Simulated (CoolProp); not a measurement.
R1234ze(Z) at 293.15 K and 0.0477 MPa is compressed adiabatically to 0.377 MPa with isentropic efficiency 0.7. Each further row changes one setting.

Model: reference Helmholtz-energy equation of state, Akasaka 2019, in CoolProp.

```csv
case,work (kJ/kg),final temperature (K),final density (kg/m³)
as stated,66.4,373.4,14.8
efficiency 1,46.5,353.6,15.9
efficiency 0.65,71.5,378.4,14.6
```
